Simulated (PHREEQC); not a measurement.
Part of a PHREEQC output (ion-association model, wateq4f.dat) (species under 1e-09 mol/kgw left out):

```
Initial solution 1.

-----------------------------Solution composition------------------------------

	Elements           Molality       Moles

	B                 4.200e-02   4.200e-02
	F                 8.500e-01   8.500e-01
	N(-3)             1.700e-01   1.700e-01
	Si                8.500e-02   8.500e-02

----------------------------Description of solution----------------------------

                                       pH  =   1.440      Charge balance
                                       pe  =   4.000
                        Activity of water  =   0.992
                 Ionic strength (mol/kgw)  =   3.014e-01
                       Mass of water (kg)  =   1.000e+00
                 Total alkalinity (eq/kg)  =  -6.800e-01
                       Temperature (°C)  =  25.00
                  Electrical balance (eq)  =  -6.594e-12
 Percent error, 100*(Cat-|An|)/(Cat+|An|)  =  -0.00
                               Iterations  =  12
                                  Total H  = 1.119067e+02
                                  Total O  = 5.550636e+01

----------------------------Distribution of species----------------------------

                                               Log       Log       Log    mole V
   Species          Molality    Activity  Molality  Activity     Gamma  cm³/mol

   H+              4.639e-02   3.628e-02    -1.334    -1.440    -0.107      0.00
   H2O             5.551e+01   9.918e-01     1.744    -0.004     0.000     18.07
B             4.200e-02
   BF4-            4.186e-02   2.684e-02    -1.378    -1.571    -0.193     (0)
   BF3OH-          1.359e-04   8.715e-05    -3.867    -4.060    -0.193     (0)
   BF2(OH)2-       1.639e-06   1.051e-06    -5.785    -5.978    -0.193     (0)
   H3BO3           1.471e-07   1.577e-07    -6.832    -6.802     0.030     (0)
F             8.500e-01
   HF              1.049e-01   1.125e-01    -0.979    -0.949     0.030     (0)
   SiF6-2          8.500e-02   2.190e-02    -1.071    -1.660    -0.589     (0)
   BF4-            4.186e-02   2.684e-02    -1.378    -1.571    -0.193     (0)
   H2F2            3.075e-02   3.296e-02    -1.512    -1.482     0.030     (0)
   F-              3.069e-03   2.067e-03    -2.513    -2.685    -0.172     (0)
   HF2-            1.324e-03   8.918e-04    -2.878    -3.050    -0.172     (0)
   BF3OH-          1.359e-04   8.715e-05    -3.867    -4.060    -0.193     (0)
   BF2(OH)2-       1.639e-06   1.051e-06    -5.785    -5.978    -0.193     (0)
N(-3)         1.700e-01
   NH4+            1.700e-01   1.247e-01    -0.770    -0.904    -0.135     (0)
   NH3             1.958e-09   1.958e-09    -8.708    -8.708     0.000     (0)
Si            8.500e-02
   SiF6-2          8.500e-02   2.190e-02    -1.071    -1.660    -0.589     (0)

------------------------------Saturation indices-------------------------------

  Phase               SI** log IAP   log K(298 K,   1 atm)

  Chalcedony       -6.43     -9.98   -3.55  SiO2
  Cristobalite     -6.39     -9.98   -3.59  SiO2
  H2(g)           -10.88    -14.03   -3.15  H2
  H2O(g)           -1.51     -0.00    1.51  H2O
  NH3(g)          -10.48     -8.71    1.77  NH3
  O2(g)           -61.43    -64.33   -2.89  O2
  Quartz           -6.00     -9.98   -3.98  SiO2
  Silicagel        -6.96     -9.98   -3.02  SiO2
  SiO2(a)          -7.27     -9.98   -2.71  SiO2

**For a gas, SI = log10(fugacity). Fugacity = pressure * phi / 1 atm.
  For ideal gases, phi = 1.
```

**Question.** What share of the F does its main species hold, and what mean charge does dissolved F carry?

**Answer.** SiF6-2 holds 60 % of the F; over all its species the charge per F is -0.25.

This is a speciation only: nothing precipitates in the calculation. Species that the database lacks are ignored. wateq4f.dat counts part of the HF as a dimer, H2F2, which phreeqc.dat doesn't know; its constant is uncertain. SiF6-2 is the database's only silicon fluoride. Real BF4- forms and hydrolyses slowly; the run takes it at equilibrium. Rows of some solids may be left out of the saturation table. The pe isn't typed and stays at its default of 4, so the indices of metals, sulfur and redox gases mean little.
